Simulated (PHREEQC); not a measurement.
Consider water at 25 °C with 1.5 mol/kgw MgCl2, 0.098 mol/kgw SrCl2 and 0.11 mol/kgw LiCl. Closed to the air; pH follows from the charge balance.

Model: Pitzer model, pitzer.dat, run in PHREEQC.

Question: Give the saturation index SI = log(IAP/K) of Brucite (Mg(OH)2), Bischofite (MgCl2:6H2O), before anything precipitates. Which could form?

Answer: Brucite -5.84; Bischofite -3.96. All of them are undersaturated.

A positive SI says that a solid can form, not how fast.
